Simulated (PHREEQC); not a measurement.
# Single salt, acid or base with alkaline etch or developer (model solution)

Solution A (2.4 mmol/kgw Na2SiO3) is mixed with solution B (20 mmol/kgw NaOH, 0.19 mmol/kgw K2SiO3 and 97 mmol/kgw Na2CO3) at 25 °C; shares are by mass of water, 1 kg in all. No CO2 enters from the air. Precipitation was switched off in this run.

Model: Pitzer model, pitzer.dat, run in PHREEQC.

```csv
share of solution B,pH,H3SiO4- (mol/kgw),H2SiO4-2 (mol/kgw)
0,11.35,0.00229,4.42e-5
0.1,11.56,0.00206,9.02e-5
0.25,11.74,0.00169,0.000141
0.4,11.87,0.00133,0.000173
0.5,11.93,0.00111,0.000181
0.6,11.99,0.000892,0.000178
0.75,12.06,0.000588,0.000152
0.9,12.12,0.000309,0.000101
1,12.16,0.000138,5.14e-5
```
